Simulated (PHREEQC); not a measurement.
PHREEQC input (ion-association model, wateq4f.dat):

```
SOLUTION 1
  temp 25
  units mmol/kgw
  pH 7 charge
  S(6) 16
  Cu(2) 16
  B 0.34
  F 1.36
END
```

Output:

```
Initial solution 1.

-----------------------------Solution composition------------------------------

	Elements           Molality       Moles

	B                 3.400e-04   3.400e-04
	Cu(2)             1.600e-02   1.600e-02
	F                 1.360e-03   1.360e-03
	S(6)              1.600e-02   1.600e-02

----------------------------Description of solution----------------------------

                                       pH  =   3.303      Charge balance
                                       pe  =   4.000
                        Activity of water  =   1.000
                 Ionic strength (mol/kgw)  =   4.272e-02
                       Mass of water (kg)  =   1.000e+00
                 Total alkalinity (eq/kg)  =  -1.360e-03
                       Temperature (°C)  =  25.00
                  Electrical balance (eq)  =  -2.151e-16
 Percent error, 100*(Cat-|An|)/(Cat+|An|)  =  -0.00
                               Iterations  =   8
                                  Total H  = 1.110148e+02
                                  Total O  = 5.557123e+01

----------------------------Distribution of species----------------------------

                                               Log       Log       Log    mole V
   Species          Molality    Activity  Molality  Activity     Gamma  cm³/mol

   H+              5.782e-04   4.974e-04    -3.238    -3.303    -0.065      0.00
   OH-             2.448e-11   2.012e-11   -10.611   -10.696    -0.085     (0)
   H2O             5.551e+01   9.995e-01     1.744    -0.000     0.000     18.07
B             3.400e-04
   H3BO3           3.332e-04   3.365e-04    -3.477    -3.473     0.004     (0)
   BF2(OH)2-       3.667e-06   2.980e-06    -5.436    -5.526    -0.090     (0)
   BF4-            1.691e-06   1.374e-06    -5.772    -5.862    -0.090     (0)
   BF3OH-          1.292e-06   1.050e-06    -5.889    -5.979    -0.090     (0)
   BF(OH)3-        1.065e-07   8.653e-08    -6.973    -7.063    -0.090     (0)
   H2BO3-          4.792e-10   3.894e-10    -9.320    -9.410    -0.090     (0)
Cu(2)         1.600e-02
   Cu+2            1.057e-02   5.302e-03    -1.976    -2.276    -0.300     (0)
   CuSO4           5.355e-03   5.408e-03    -2.271    -2.267     0.004     (0)
   CuF+            7.506e-05   6.231e-05    -4.125    -4.205    -0.081     (0)
   CuOH+           1.290e-07   1.066e-07    -6.890    -6.972    -0.083     (0)
   Cu2(OH)2+2      1.046e-08   4.968e-09    -7.981    -8.304    -0.323     (0)
   Cu(OH)2         4.430e-10   4.474e-10    -9.354    -9.349     0.004     (0)
   Cu(OH)3-        6.526e-20   5.417e-20   -19.185   -19.266    -0.081     (0)
   Cu(OH)4-2       4.573e-29   2.172e-29   -28.340   -28.663    -0.323     (0)
F             1.360e-03
   F-              7.858e-04   6.458e-04    -3.105    -3.190    -0.085     (0)
   HF              4.770e-04   4.817e-04    -3.321    -3.317     0.004     (0)
   CuF+            7.506e-05   6.231e-05    -4.125    -4.205    -0.081     (0)
   BF2(OH)2-       3.667e-06   2.980e-06    -5.436    -5.526    -0.090     (0)
   BF4-            1.691e-06   1.374e-06    -5.772    -5.862    -0.090     (0)
   HF2-            1.452e-06   1.194e-06    -5.838    -5.923    -0.085     (0)
   BF3OH-          1.292e-06   1.050e-06    -5.889    -5.979    -0.090     (0)
   H2F2            5.988e-07   6.047e-07    -6.223    -6.218     0.004     (0)
   BF(OH)3-        1.065e-07   8.653e-08    -6.973    -7.063    -0.090     (0)
H(0)          3.468e-18
   H2              1.734e-18   1.751e-18   -17.761   -17.757     0.004     (0)
O(0)          0.000e+00
   O2              0.000e+00   0.000e+00   -56.871   -56.867     0.004     (0)
S(6)          1.600e-02
   SO4-2           1.035e-02   4.996e-03    -1.985    -2.301    -0.316     (0)
   CuSO4           5.355e-03   5.408e-03    -2.271    -2.267     0.004     (0)
   HSO4-           2.909e-04   2.416e-04    -3.536    -3.617    -0.081     (0)

------------------------------Saturation indices-------------------------------

  Phase               SI** log IAP   log K(298 K,   1 atm)

  Antlerite        -4.21      4.08    8.29  Cu3(OH)4SO4
  Brochantite      -6.92      8.42   15.34  Cu4(OH)6SO4
  Chalcanthite     -1.94     -4.58   -2.64  CuSO4:5H2O
  Cu(OH)2          -4.31      4.33    8.64  Cu(OH)2
  CuF2             -8.04     -8.66   -0.62  CuF2
  CuF2:2H2O        -4.11     -8.66   -4.55  CuF2:2H2O
  CuOCuSO4        -11.78     -0.25   11.53  CuO:CuSO4
  CuSO4            -7.59     -4.58    3.01  CuSO4
  H2(g)           -14.61    -17.76   -3.15  H2
  H2O(g)           -1.51     -0.00    1.51  H2O
  Langite          -8.38      8.41   16.79  Cu4(OH)6SO4:H2O
  O2(g)           -53.97    -56.87   -2.89  O2
  Tenorite         -3.29      4.33    7.62  CuO

**For a gas, SI = log10(fugacity). Fugacity = pressure * phi / 1 atm.
  For ideal gases, phi = 1.
```

No solid was allowed to form. Complexes and solids missing from the database can't appear. Real BF4- forms and hydrolyses slowly; the run takes it at equilibrium. Rows of some solids may be left out of the saturation table. The pe isn't typed and stays at its default of 4, so the indices of metals, sulfur and redox gases mean little.
